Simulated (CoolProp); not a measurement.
The fluid at 392.49 K and 0.144 MPa is throttled through a valve to 0.042 MPa with no heat exchange. The same conditions are run with several fluids, on thermodynamics alone (safety and materials aside).

Computed with CoolProp (reference Helmholtz-energy equation of state of each fluid (water: Wagner 2002; CHF3 (R23): Penoncello 2003; R152A: Outcalt 1996; fluoroethane (R161): Wu 2012; R245fa: Akasaka 2015)).

```
fluid                temperature change (K)  final density (kg/m³)
-------------------  ----------------------  ---------------------
water                                  -5.4                  0.236
CHF3 (R23)                             -0.6                  0.904
R152A                                  -1.1                  0.855
fluoroethane (R161)                    -0.9                  0.622
R245fa                                 -1.1                   1.74
```
